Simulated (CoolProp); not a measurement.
The fluid at 298.15 K and 10 MPa is throttled through a valve to 0.852 MPa with no heat exchange. The same conditions are run with several fluids, on thermodynamics alone (safety and materials aside).

Computed with CoolProp (reference Helmholtz-energy equation of state of each fluid (c-C4F8 (RC318): Platzer 1990; n-dodecane: Lemmon 2004; cyclohexane: Zhou 2014; R1234ze(Z): Akasaka 2019; R134a: Tillner-Roth 1994)). The equations of Platzer and Polt are older, rougher fits.

```csv
fluid,temperature change (K),final density (kg/m³)
c-C4F8 (RC318),+1.6,[?]
n-dodecane,+3.9,743
cyclohexane,[?],771
R1234ze(Z),+2.3,[?]
R134a,[?],1200
```

**Question.** Some entries are withheld; supply them.

**Answer.** 
- c-C4F8 (RC318), final density (kg/m³): 1500
- cyclohexane, temperature change (K): +4.1
- R1234ze(Z), final density (kg/m³): 1220
- R134a, temperature change (K): +0.8
